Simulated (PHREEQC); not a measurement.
Part of a PHREEQC output (ion-association model, wateq4f.dat) (species under 1e-09 mol/kgw left out):

```
Initial solution 1.

-----------------------------Solution composition------------------------------

	Elements           Molality       Moles

	C(4)              2.600e-02   2.600e-02
	Cl                2.700e-04   2.700e-04
	Cu(2)             9.100e-02   9.100e-02
	Mg                7.800e-04   7.800e-04
	Na                6.200e-02   6.200e-02
	S(6)              1.098e-01   1.098e-01

----------------------------Description of solution----------------------------

                                       pH  =   5.653      Charge balance
                                       pe  =   4.000
                        Activity of water  =   0.996
                 Ionic strength (mol/kgw)  =   2.484e-01
                       Mass of water (kg)  =   1.000e+00
                 Total alkalinity (eq/kg)  =   2.573e-02
                       Total CO2 (mol/kg)  =   2.600e-02
                       Temperature (°C)  =  25.00
                  Electrical balance (eq)  =   1.601e-11
 Percent error, 100*(Cat-|An|)/(Cat+|An|)  =   0.00
                               Iterations  =  10
                                  Total H  = 1.110342e+02
                                  Total O  = 5.602106e+01

----------------------------Distribution of species----------------------------

                                               Log       Log       Log    mole V
   Species          Molality    Activity  Molality  Activity     Gamma  cm³/mol

   H+              2.819e-06   2.225e-06    -5.550    -5.653    -0.103      0.00
   OH-             6.503e-09   4.482e-09    -8.187    -8.348    -0.162     (0)
   H2O             5.551e+01   9.961e-01     1.744    -0.002     0.000     18.07
C(4)          2.600e-02
   CuHCO3+         1.278e-02   9.435e-03    -1.894    -2.025    -0.132     (0)
   CO2             8.672e-03   9.183e-03    -2.062    -2.037     0.025     (0)
   HCO3-           2.495e-03   1.829e-03    -2.603    -2.738    -0.135     (0)
   CuCO3           2.013e-03   2.131e-03    -2.696    -2.671     0.025     (0)
   NaHCO3          4.040e-05   4.277e-05    -4.394    -4.369     0.025     (0)
   MgHCO3+         3.330e-06   2.338e-06    -5.478    -5.631    -0.154     (0)
   Cu(CO3)2-2      3.477e-07   1.034e-07    -6.459    -6.985    -0.527     (0)
   CO3-2           1.336e-07   3.855e-08    -6.874    -7.414    -0.540     (0)
   NaCO3-          4.074e-08   2.986e-08    -7.390    -7.525    -0.135     (0)
   MgCO3           3.796e-09   4.020e-09    -8.421    -8.396     0.025     (0)
Cl            2.700e-04
   Cl-             2.628e-04   1.827e-04    -3.580    -3.738    -0.158     (0)
   CuCl+           7.210e-06   5.062e-06    -5.142    -5.296    -0.154     (0)
Cu(2)         9.100e-02
   CuSO4           3.631e-02   3.845e-02    -1.440    -1.415     0.025     (0)
   Cu+2            3.354e-02   1.029e-02    -1.474    -1.987    -0.513     (0)
   CuHCO3+         1.278e-02   9.435e-03    -1.894    -2.025    -0.132     (0)
   Cu2(OH)2+2      3.125e-03   9.296e-04    -2.505    -3.032    -0.527     (0)
   CuCO3           2.013e-03   2.131e-03    -2.696    -2.671     0.025     (0)
   CuOH+           6.565e-05   4.609e-05    -4.183    -4.336    -0.154     (0)
   Cu(OH)2         4.072e-05   4.312e-05    -4.390    -4.365     0.025     (0)
   CuCl+           7.210e-06   5.062e-06    -5.142    -5.296    -0.154     (0)
   Cu(CO3)2-2      3.477e-07   1.034e-07    -6.459    -6.985    -0.527     (0)
Mg            7.800e-04
   MgSO4           4.426e-04   4.686e-04    -3.354    -3.329     0.025     (0)
   Mg+2            3.341e-04   1.093e-04    -3.476    -3.961    -0.485     (0)
   MgHCO3+         3.330e-06   2.338e-06    -5.478    -5.631    -0.154     (0)
   MgCO3           3.796e-09   4.020e-09    -8.421    -8.396     0.025     (0)
Na            6.200e-02
   Na+             5.676e-02   4.159e-02    -1.246    -1.381    -0.135     (0)
   NaSO4-          5.203e-03   3.814e-03    -2.284    -2.419    -0.135     (0)
   NaHCO3          4.040e-05   4.277e-05    -4.394    -4.369     0.025     (0)
   NaCO3-          4.074e-08   2.986e-08    -7.390    -7.525    -0.135     (0)
S(6)          1.098e-01
   SO4-2           6.782e-02   1.829e-02    -1.169    -1.738    -0.569     (0)
   CuSO4           3.631e-02   3.845e-02    -1.440    -1.415     0.025     (0)
   NaSO4-          5.203e-03   3.814e-03    -2.284    -2.419    -0.135     (0)
   MgSO4           4.426e-04   4.686e-04    -3.354    -3.329     0.025     (0)
   HSO4-           5.542e-06   3.957e-06    -5.256    -5.403    -0.146     (0)

------------------------------Saturation indices-------------------------------

  Phase               SI** log IAP   log K(298 K,   1 atm)

  Antlerite         6.61     14.90    8.29  Cu3(OH)4SO4
  Atacamite         1.90      9.24    7.34  Cu2(OH)3Cl
  Azurite           7.42     11.17    3.75  Cu3(OH)2(CO3)2
  Brochantite       8.88     24.22   15.34  Cu4(OH)6SO4
  Brucite          -9.50      7.34   16.84  Mg(OH)2
  Chalcanthite     -1.09     -3.73   -2.64  CuSO4:5H2O
  CO2(g)           -0.57     -2.04   -1.47  CO2
  Cu(OH)2           0.67      9.31    8.64  Cu(OH)2
  CuCO3             0.23     -9.40   -9.63  CuCO3
  CuOCuSO4         -5.94      5.59   11.53  CuO:CuSO4
  CuSO4            -6.74     -3.73    3.01  CuSO4
  Epsomite         -3.57     -5.71   -2.14  MgSO4:7H2O
  H2(g)           -19.31    -22.46   -3.15  H2
  H2O(g)           -1.51     -0.00    1.51  H2O
  Halite           -6.70     -5.12    1.58  NaCl
  Langite           7.43     24.22   16.79  Cu4(OH)6SO4:H2O
  Magnesite        -3.35    -11.38   -8.03  MgCO3
  Malachite         5.09     10.24    5.15  Cu2(OH)2CO3
  Melanothallite  -13.19     -9.46    3.73  CuCl2
  Mirabilite       -3.40     -4.52   -1.11  Na2SO4:10H2O
  Nahcolite        -3.57     -4.12   -0.55  NaHCO3
  Natron           -8.88    -10.19   -1.31  Na2CO3:10H2O
  O2(g)           -44.58    -47.47   -2.89  O2
  Tenorite          1.70      9.32    7.62  CuO
  Thenardite       -4.32     -4.50   -0.18  Na2SO4
  Thermonatrite   -10.30    -10.18    0.12  Na2CO3:H2O
  Trona           -13.50    -14.30   -0.80  NaHCO3:Na2CO3:2H2O

**For a gas, SI = log10(fugacity). Fugacity = pressure * phi / 1 atm.
  For ideal gases, phi = 1.
```

Question: What share of the C does its main species hold, and what mean charge does dissolved C carry?

Answer: CuHCO3+ holds 49 % of the C; over all its species the charge per C is 0.40.

This is a speciation only: nothing precipitates in the calculation. The solution is supersaturated, for example in Malachite, Brochantite, so a real one may precipitate; this is no full list. Rows of some solids may be left out of the saturation table. The pe isn't typed and stays at its default of 4, so the indices of metals, sulfur and redox gases mean little.
